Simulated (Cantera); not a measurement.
Premixed flame

A freely propagating, adiabatic, planar premixed flame of 6.19 % C2H4, 21.4 % O2, 72.4 % N2, equivalence ratio 0.87, unburnt at 648 K and 100.0 Torr; mixture-averaged transport, grid criteria slope 0.08 and curve 0.16, no radiation.

Computed with Cantera and GRI-Mech 3.0 (53 species, 325 reactions). GRI-Mech 3.0 was tuned for natural gas; its chemistry of ethylene as a main component is partial and can be far from experiment. Burning velocities carry a grid error of a few per cent, more on coarse grids.

| z (mm) | T (K) | u (m/s) | x C2H4 | x O2 | x H2O | x N2O | x C2H6 | x HO2 |
|---|---|---|---|---|---|---|---|---|
| -4.78 | 648 | 3.63 | 0.0619 | 0.214 | 6.72e-7 | <1e-8 | <1e-8 | 7.73e-8 |
| -3.19 | 648 | 3.63 | 0.0619 | 0.213 | 1.20e-5 | <1e-8 | 1.08e-8 | 1.75e-6 |
| -2.39 | 649 | 3.63 | 0.0618 | 0.213 | 7.93e-5 | <1e-8 | 1.33e-7 | 1.26e-5 |
| -1.59 | 656 | 3.69 | 0.0615 | 0.212 | 0.000887 | <1e-8 | 3.81e-6 | 0.000114 |
| -0.797 | 863 | 4.92 | 0.0530 | 0.194 | 0.0168 | <1e-8 | 0.000159 | 0.000539 |
| -0.398 | 1244 | 7.23 | 0.0331 | 0.157 | 0.0441 | <1e-8 | 0.000123 | 0.000723 |
| 0 | 1644 | 9.74 | 0.00970 | 0.112 | 0.0727 | <1e-8 | 1.57e-5 | 0.000342 |
| 0.398 | 1858 | 11.1 | 0.00101 | 0.0819 | 0.0890 | 1.18e-8 | 3.08e-7 | 6.03e-5 |
| 0.797 | 1912 | 11.5 | 4.33e-5 | 0.0673 | 0.0943 | 1.75e-8 | <1e-8 | 6.49e-6 |
| 1.59 | 1935 | 11.6 | 4.02e-8 | 0.0571 | 0.0934 | 2.21e-8 | <1e-8 | 1.74e-6 |
| 3.19 | 1958 | 11.6 | <1e-8 | 0.0515 | 0.0894 | 2.16e-8 | <1e-8 | 1.55e-6 |
| 6.38 | 1983 | 11.8 | <1e-8 | 0.0492 | 0.0883 | 2.12e-8 | <1e-8 | 1.45e-6 |
| 12.8 | 2019 | 11.9 | <1e-8 | 0.0483 | 0.0897 | 2.23e-8 | <1e-8 | 1.35e-6 |
x: mole fraction of selected species; z is measured from the peak of heat release.

The laminar burning velocity is 363 cm/s and the thermal thickness is 1.59 mm. The peak x(C2H6) comes out as 0.000178 and the peak x(HO2) comes out as 0.000729. The grid points comes out as 179.
